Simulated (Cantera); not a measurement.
A perfectly stirred reactor is fed with 6.18 % C2H4, 10.3 % O2, 83.5 % N2, equivalence ratio 1.8, at 0.370 bar; it is adiabatic with a 348 K inlet, and is followed from long to short residence time, starting on the burning branch (τ in s: 0.11, 0.055, 0.027, 0.013, 0.0063, 0.0031, 0.0015, 0.00072, 0.00035, 0.00017, 8.2e-05, 4e-05).

Detailed kinetics in Cantera: GRI-Mech 3.0 (53 species, 325 reactions). GRI-Mech 3.0 was tuned for natural gas; its chemistry of ethylene as a main component is partial and can be far from experiment.

Q: Predict: blow-out, bracketed by the residence times tried; x(C2H4) at τ = 0.110 s; x(O2) at τ = 0.110 s; x(O) at τ = 0.110 s; x(CH2) at τ = 0.110 s; x(H2) at τ = 0.110 s; x(C2H4) at τ = 1.50 ms; x(O2) at τ = 1.50 ms.

A: 
```json
{
  "blow_out_bracketed_by_the_residence_times_tried": "burning at 13.0 ms, out at 6.30 ms",
  "x(C2H4) at τ = 0.110 s": "0.000919",
  "x(O2) at τ = 0.110 s": "0.00246",
  "x(O) at τ = 0.110 s": "8.50e-7",
  "x(CH2) at τ = 0.110 s": "1.04e-6",
  "x(H2) at τ = 0.110 s": "0.0380",
  "x(C2H4) at τ = 1.50 ms": "0.0618",
  "x(O2) at τ = 1.50 ms": "0.103"
}
```
